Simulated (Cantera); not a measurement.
Predominance diagram of Mg at 1450 K against the partial pressures of O2 and Cl2 (log10, bar). Cantera with NASA thermochemical tables; ideal gases at 1 bar, condensed phases pure. Candidates: Mg(l), MgCl2(l), MgO(s). Only these pure phases compete in this equilibrium. Not in the tables: oxide halides.

Q: Which phase is stable at these pairs, and which metal-bearing vapour leads over it? (-24, -10.7); (-23, -19.6); (-21.9, -14.3); (-23, -23.2); (-15.7, -3.6); (-15.7, -5.4); (-7.3, -19.6)

A: 
```
log p(O2)  log p(Cl2)     phase  chief vapour  log p (bar)
---------  ----------  --------  ------------  -----------
-24             -10.7  MgCl2(l)         MgCl2         -0.7
-23             -19.6    MgO(s)            Mg         -4.1
-21.9           -14.3    MgO(s)         MgCl2         -4.3
-23             -23.2    MgO(s)            Mg         -4.1
-15.7            -3.6  MgCl2(l)         MgCl2         -0.7
-15.7            -5.4  MgCl2(l)         MgCl2         -0.7
-7.3            -19.6    MgO(s)            Mg        -12.0
```
